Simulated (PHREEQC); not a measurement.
PHREEQC input (ion-association model, wateq4f.dat):

```
SOLUTION_SPECIES
  PO4-3 + 3H+ = H3PO4  # constants of phreeqc.dat
    -log_k 21.721
    -delta_h -10.1 kJ
SOLUTION 1
  temp 25
  units mmol/kgw
  pH 7 charge
  S(6) 3.4
  Ni 3.4
  Cl 44
  Cu(2) 22
  P 0.079
  Na 0.079
END
```

Output (species under 1e-08 mol/kgw left out):

```
Initial solution 1.

-----------------------------Solution composition------------------------------

	Elements           Molality       Moles

	Cl                4.400e-02   4.400e-02
	Cu(2)             2.200e-02   2.200e-02
	Na                7.900e-05   7.900e-05
	Ni                3.400e-03   3.400e-03
	P                 7.900e-05   7.900e-05
	S(6)              3.400e-03   3.400e-03

----------------------------Description of solution----------------------------

                                       pH  =   4.611      Charge balance
                                       pe  =   4.000
                        Activity of water  =   0.999
                 Ionic strength (mol/kgw)  =   7.120e-02
                       Mass of water (kg)  =   1.000e+00
                 Total alkalinity (eq/kg)  =   2.674e-14
                       Temperature (°C)  =  25.00
                  Electrical balance (eq)  =   4.629e-14
 Percent error, 100*(Cat-|An|)/(Cat+|An|)  =   0.00
                               Iterations  =   9
                                  Total H  = 1.110127e+02
                                  Total O  = 5.552016e+01

----------------------------Distribution of species----------------------------

                                               Log       Log       Log    mole V
   Species          Molality    Activity  Molality  Activity     Gamma  cm³/mol

   H+              2.920e-05   2.451e-05    -4.535    -4.611    -0.076      0.00
   H2O             5.551e+01   9.988e-01     1.744    -0.001     0.000     18.07
Cl            4.400e-02
   Cl-             4.282e-02   3.378e-02    -1.368    -1.471    -0.103     (0)
   CuCl+           9.893e-04   7.845e-04    -3.005    -3.105    -0.101     (0)
   NiCl+           1.335e-04   1.069e-04    -3.874    -3.971    -0.097     (0)
   CuCl2           1.400e-05   1.423e-05    -4.854    -4.847     0.007     (0)
   NiCl2           1.290e-05   1.311e-05    -4.889    -4.882     0.007     (0)
Cu(2)         2.200e-02
   Cu+2            1.962e-02   8.629e-03    -1.707    -2.064    -0.357     (0)
   CuSO4           1.344e-03   1.366e-03    -2.872    -2.864     0.007     (0)
   CuCl+           9.893e-04   7.845e-04    -3.005    -3.105    -0.101     (0)
   CuCl2           1.400e-05   1.423e-05    -4.854    -4.847     0.007     (0)
   Cu2(OH)2+2      1.316e-05   5.410e-06    -4.881    -5.267    -0.386     (0)
   CuOH+           4.435e-06   3.516e-06    -5.353    -5.454    -0.101     (0)
   Cu(OH)2         2.945e-07   2.994e-07    -6.531    -6.524     0.007     (0)
Na            7.900e-05
   Na+             7.870e-05   6.317e-05    -4.104    -4.199    -0.095     (0)
   NaSO4-          3.037e-07   2.455e-07    -6.518    -6.610    -0.092     (0)
Ni            3.400e-03
   Ni+2            3.066e-03   1.260e-03    -2.513    -2.900    -0.386     (0)
   NiSO4           1.874e-04   1.905e-04    -3.727    -3.720     0.007     (0)
   NiCl+           1.335e-04   1.069e-04    -3.874    -3.971    -0.097     (0)
   NiCl2           1.290e-05   1.311e-05    -4.889    -4.882     0.007     (0)
   Ni(SO4)2-2      1.931e-08   7.935e-09    -7.714    -8.100    -0.386     (0)
P             7.900e-05
   H2PO4-          7.839e-05   6.337e-05    -4.106    -4.198    -0.092     (0)
   HPO4-2          3.837e-07   1.605e-07    -6.416    -6.794    -0.378     (0)
   H3PO4           2.250e-07   2.287e-07    -6.648    -6.641     0.007     (0)
S(6)          3.400e-03
   SO4-2           1.866e-03   7.754e-04    -2.729    -3.110    -0.381     (0)
   CuSO4           1.344e-03   1.366e-03    -2.872    -2.864     0.007     (0)
   NiSO4           1.874e-04   1.905e-04    -3.727    -3.720     0.007     (0)
   HSO4-           2.314e-06   1.848e-06    -5.636    -5.733    -0.098     (0)
   NaSO4-          3.037e-07   2.455e-07    -6.518    -6.610    -0.092     (0)
   Ni(SO4)2-2      1.931e-08   7.935e-09    -7.714    -8.100    -0.386     (0)

------------------------------Saturation indices-------------------------------

  Phase               SI** log IAP   log K(298 K,   1 atm)

  Antlerite         0.85      9.14    8.29  Cu3(OH)4SO4
  Atacamite         0.89      8.23    7.34  Cu2(OH)3Cl
  Brochantite       0.95     16.29   15.34  Cu4(OH)6SO4
  Bunsenite        -6.13      6.32   12.45  NiO
  Chalcanthite     -2.54     -5.18   -2.64  CuSO4:5H2O
  Cu(OH)2          -1.48      7.16    8.64  Cu(OH)2
  Cu3(PO4)2         1.60    -35.25  -36.85  Cu3(PO4)2
  Cu3(PO4)2:3H2O   -0.13    -35.25  -35.12  Cu3(PO4)2:3H2O
  CuOCuSO4         -9.55      1.98   11.53  CuO:CuSO4
  CuSO4            -8.18     -5.17    3.01  CuSO4
  H2(g)           -17.22    -20.37   -3.15  H2
  H2O(g)           -1.51     -0.00    1.51  H2O
  Halite           -7.25     -5.67    1.58  NaCl
  Langite          -0.50     16.29   16.79  Cu4(OH)6SO4:H2O
  Melanothallite   -8.74     -5.01    3.73  CuCl2
  Mirabilite      -10.40    -11.51   -1.11  Na2SO4:10H2O
  Morenosite       -3.65     -6.01   -2.36  NiSO4:7H2O
  Ni(OH)2          -4.48      6.32   10.80  Ni(OH)2
  Ni3(PO4)2        -6.46    -37.76  -31.30  Ni3(PO4)2
  Ni4(OH)6SO4     -19.05     12.95   32.00  Ni4(OH)6SO4
  O2(g)           -48.75    -51.64   -2.89  O2
  Retgersite       -3.97     -6.01   -2.04  NiSO4:6H2O
  Tenorite         -0.46      7.16    7.62  CuO
  Thenardite      -11.33    -11.51   -0.18  Na2SO4

**For a gas, SI = log10(fugacity). Fugacity = pressure * phi / 1 atm.
  For ideal gases, phi = 1.
```

This is a speciation only: nothing precipitates in the calculation. Examples of supersaturated solids here: Atacamite, Antlerite. Others may be too. H3PO4, which wateq4f.dat lacks, is added to it with the constant of phreeqc.dat. The database has no phosphate complexes of Cu, Ni. Rows of some solids may be left out of the saturation table. The pe isn't typed and stays at its default of 4, so the indices of metals, sulfur and redox gases mean little.
